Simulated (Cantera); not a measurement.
Input: 1 mol CF₄, 0.19 mol CH₄, 0.09 mol H₂, equilibrated at 2502 °C and 100000 Pa.

Method: chemical equilibrium by Gibbs-energy minimisation in Cantera with the NASA 1993 tables (ideal gas, pure condensed phases). Candidate condensed phases: C, C₆H₆, C₇H₈, C₈H₁₈; 95 gas species. The tables' values for C₂F₄ are old estimates; treat these amounts as uncertain. Gases not in the tables: C₂F₆ and larger saturated fluorocarbons. Equilibrium is a limit: real reactors are often held back by kinetics, nucleation or transport.

Base state: HF 0.396, CF₂ 0.342, F 0.131, CF₄ 0.0998, CF₃ 0.0219, CF 0.00911, C₂F₂ 9.62e-5, H 6.76e-5 (mole fractions); condensed: C(graphite).

Q: What changes in the equilibrium state with this change: CF₄ replaced by CHF₃?

A: 
```tsv
species	before	after
HF	0.396	0.764
CF₂	0.342	0.130
F	0.131	0.0806
CF₄	0.0998	0.0143
CF₃	0.0219	0.00511
C₂F₄	6.16e-5	8.83e-6
H	6.76e-5	0.000212
C(graphite), mol	0.0668	0.797
```

Q: What changes in the equilibrium state with this change: temperature from 2502 °C to 3027 °C?

A: 
```csv
species,before,after
F,0.131,0.386
HF,0.396,0.289
CF₂,0.342,0.233
CF₄,0.0998,0.00118
CF,0.00911,0.0782
CF₃,0.0219,0.00358
C₅,2.03e-7,0.000236
C₄,3.92e-8,4.18e-5
C₂,2.25e-6,0.000609
C₃,2.31e-5,0.00565
"C(graphite), mol",0.0668,0.0985
```
